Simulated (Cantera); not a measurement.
Cantera with NASA thermochemical tables; ideal gases at 1 bar, condensed phases pure. Values are per mole of reaction as written; species without (g) are pure solids or liquids, kept so even where they would boil at 1 bar.

Task: Between 1725 and 2075 K, where is each reaction favourable under standard conditions?
- PbO ⇌ Pb(g) + O(g)
- 3 PbO ⇌ O3(g) + 3 Pb(g)
- Pb(g) + N2O(g) ⇌ 2 N(g) + PbO

Result: 
- PbO ⇌ Pb(g) + O(g): ΔG° is 230 kJ at 1725 K and 152 kJ at 2075 K; it stays positive (K < 1). ΔH° is 607 kJ and ΔS° 219 J/K at 2075 K.
- 3 PbO ⇌ O3(g) + 3 Pb(g): ΔG° is 528 kJ at 1725 K and 389 kJ at 2075 K; it stays positive (K < 1). ΔH° is 1204 kJ and ΔS° 393 J/K at 2075 K.
- Pb(g) + N2O(g) ⇌ 2 N(g) + PbO: ΔG° is 432 kJ at 1725 K and 415 kJ at 2075 K; it stays positive (K < 1). ΔH° is 520 kJ and ΔS° 50 J/K at 2075 K.
